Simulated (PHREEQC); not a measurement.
Part of a PHREEQC output (ion-association model, phreeqc.dat) (species under 1e-09 mol/kgw left out):

```
Initial solution 1.

-----------------------------Solution composition------------------------------

	Elements           Molality       Moles

	Br                2.894e-04   2.894e-04
	Ca                5.290e-03   5.290e-03
	Cl                2.068e-02   2.068e-02
	Cu(2)             8.104e-05   8.104e-05
	K                 1.234e-03   1.234e-03
	Mg                8.182e-03   8.182e-03
	Mn(2)             1.151e-03   1.151e-03
	Na                1.129e-01   1.129e-01
	Pb                4.659e-05   4.659e-05
	S(6)              6.065e-02   6.065e-02

----------------------------Description of solution----------------------------

                                       pH  =   3.450
                                       pe  =   8.100
    Specific Conductance (µS/cm,  25°C)  = 11006
                        Density (g/cm³)  =   1.00564
                               Volume (L)  =   1.00405
                        Activity of water  =   0.997
                 Ionic strength (mol/kgw)  =   1.736e-01
                       Mass of water (kg)  =   1.000e+00
                 Total alkalinity (eq/kg)  =  -1.088e-03
                       Temperature (°C)  =  25.00
                  Electrical balance (eq)  =   2.437e-03
 Percent error, 100*(Cat-|An|)/(Cat+|An|)  =   1.01
                               Iterations  =   8
                                  Total H  = 1.110135e+02
                                  Total O  = 5.574881e+01

----------------------------Distribution of species----------------------------

                                               Log       Log       Log    mole V
   Species          Molality    Activity  Molality  Activity     Gamma  cm³/mol

   H+              4.418e-04   3.548e-04    -3.355    -3.450    -0.095      0.00
   H2O             5.551e+01   9.967e-01     1.744    -0.001     0.000     18.07
Br            2.894e-04
   Br-             2.893e-04   2.045e-04    -3.539    -3.689    -0.151     24.90
   PbBr+           5.622e-08   4.231e-08    -7.250    -7.374    -0.123     (0)
Ca            5.290e-03
   Ca+2            2.942e-03   9.829e-04    -2.531    -3.007    -0.476    -17.26
   CaSO4           2.341e-03   2.437e-03    -2.631    -2.613     0.017      7.50
   CaHSO4+         7.552e-06   5.683e-06    -5.122    -5.245    -0.123     (0)
Cl            2.068e-02
   Cl-             2.066e-02   1.500e-02    -1.685    -1.824    -0.139     18.43
   MnCl+           1.743e-05   1.303e-05    -4.759    -4.885    -0.126     -2.89
   PbCl+           2.787e-06   2.098e-06    -5.555    -5.678    -0.123      8.14
   CuCl+           7.846e-07   5.719e-07    -6.105    -6.243    -0.137      1.09
   MnCl2           8.198e-08   8.532e-08    -7.086    -7.069     0.017     85.89
   PbCl2           4.790e-08   4.986e-08    -7.320    -7.302     0.017     34.97
   CuCl2           4.425e-09   4.606e-09    -8.354    -8.337     0.017     31.02
Cu(2)         8.104e-05
   Cu+2            4.150e-05   1.417e-05    -4.382    -4.849    -0.467    -25.80
   CuSO4           3.875e-05   4.033e-05    -4.412    -4.394     0.017     13.09
   CuCl+           7.846e-07   5.719e-07    -6.105    -6.243    -0.137      1.09
   CuCl2           4.425e-09   4.606e-09    -8.354    -8.337     0.017     31.02
K             1.234e-03
   K+              1.128e-03   8.155e-04    -2.948    -3.089    -0.141      9.32
   KSO4-           1.058e-04   7.988e-05    -3.975    -4.098    -0.122     34.47
Mg            8.182e-03
   MgSO4           4.311e-03   4.486e-03    -2.365    -2.348     0.017      5.84
   Mg+2            3.871e-03   1.373e-03    -2.412    -2.862    -0.450    -20.97
Mn(2)         1.151e-03
   Mn+2            6.249e-04   2.133e-04    -3.204    -3.671    -0.467    -17.67
   MnSO4           5.081e-04   5.289e-04    -3.294    -3.277     0.017     22.54
   MnCl+           1.743e-05   1.303e-05    -4.759    -4.885    -0.126     -2.89
   MnCl2           8.198e-08   8.532e-08    -7.086    -7.069     0.017     85.89
Na            1.129e-01
   Na+             1.055e-01   7.964e-02    -0.977    -1.099    -0.122     -0.97
   NaSO4-          7.373e-03   5.565e-03    -2.132    -2.255    -0.122     17.26
Pb            4.659e-05
   PbSO4           2.646e-05   2.754e-05    -4.577    -4.560     0.017     (0)
   Pb+2            1.095e-05   3.513e-06    -4.961    -5.454    -0.494    -14.68
   Pb(SO4)2-2      6.282e-06   2.015e-06    -5.202    -5.696    -0.494     (0)
   PbCl+           2.787e-06   2.098e-06    -5.555    -5.678    -0.123      8.14
   PbBr+           5.622e-08   4.231e-08    -7.250    -7.374    -0.123     (0)
   PbCl2           4.790e-08   4.986e-08    -7.320    -7.302     0.017     34.97
S(6)          6.065e-02
   SO4-2           4.528e-02   1.394e-02    -1.344    -1.856    -0.512     15.97
   NaSO4-          7.373e-03   5.565e-03    -2.132    -2.255    -0.122     17.26
   MgSO4           4.311e-03   4.486e-03    -2.365    -2.348     0.017      5.84
   CaSO4           2.341e-03   2.437e-03    -2.631    -2.613     0.017      7.50
   HSO4-           6.390e-04   4.809e-04    -3.194    -3.318    -0.123     40.63
   MnSO4           5.081e-04   5.289e-04    -3.294    -3.277     0.017     22.54
   KSO4-           1.058e-04   7.988e-05    -3.975    -4.098    -0.122     34.47
   CuSO4           3.875e-05   4.033e-05    -4.412    -4.394     0.017     13.09
   PbSO4           2.646e-05   2.754e-05    -4.577    -4.560     0.017     (0)
   CaHSO4+         7.552e-06   5.683e-06    -5.122    -5.245    -0.123     (0)
   Pb(SO4)2-2      6.282e-06   2.015e-06    -5.202    -5.696    -0.494     (0)

------------------------------Saturation indices-------------------------------

  Phase               SI** log IAP   log K(298 K,   1 atm)

  Anglesite         0.48     -7.31   -7.79  PbSO4
  Gypsum           -0.29     -4.87   -4.58  CaSO4:2H2O
  H2(g)           -23.15    -26.25   -3.10  H2
  H2O(g)           -1.50     -0.00    1.50  H2O
  Halite           -4.49     -2.92    1.57  NaCl
  Hausmannite     -28.25     32.78   61.03  Mn3O4
  Manganite       -10.56     14.78   25.34  MnOOH
  O2(g)           -36.99    -39.88   -2.89  O2
  Pb(OH)2          -6.71      1.44    8.15  Pb(OH)2
  Pyrochroite     -11.97      3.23   15.20  Mn(OH)2
  Pyrolusite      -15.06     26.32   41.38  MnO2:H2O
  Sylvite          -5.81     -4.91    0.90  KCl

**For a gas, SI = log10(fugacity). Fugacity = pressure * phi / 1 atm.
  For ideal gases, phi = 1.
```

Task: What share of the Mn does its main species hold, and what mean charge does dissolved Mn carry?

Result: Mn+2 holds 54 % of the Mn; over all its species the charge per Mn is 1.10.

This is a speciation only: nothing precipitates in the calculation. Examples of supersaturated solids here: Anglesite. Others may be too. Species that the database lacks are ignored. Rows of some solids may be left out of the saturation table.
